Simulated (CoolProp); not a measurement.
A single-stage vapour-compression cycle with the fluid: evaporating at 194.15 K (dew point), condensing at 244.15 K (bubble point), superheat 5 K, subcooling 0 K, compressor efficiency 0.9, no pressure losses. The same conditions are run with several fluids, on thermodynamics alone (safety and materials aside).

The numbers come from the reference Helmholtz-energy equation of state of each fluid (R22: Kamei 1995; CHF3 (R23): Penoncello 2003; propane: Lemmon 2009; R143a: Lemmon and Jacobsen 2000; nitrous oxide: Lemmon 2006; propylene: Lemmon 2013) in CoolProp.

```csv
fluid,cooling COP,pressure ratio,discharge temperature (K),refrigerating effect (kJ/kg),volumetric capacity (kJ/m³)
R22,2.81,15.3,___,205,120
CHF3 (R23),___,8.66,306.8,174,925
propane,2.88,12.5,288.7,358,134
R143a,___,13.3,284.5,185,161
nitrous oxide,2.61,7.87,333.4,277,1320
propylene,2.86,11.8,297.8,369,176
```

Problem. Some entries are withheld; supply them.

Solution. 
- R22, discharge temperature (K): 322.4
- CHF3 (R23), cooling COP: 2.64
- R143a, cooling COP: 2.82
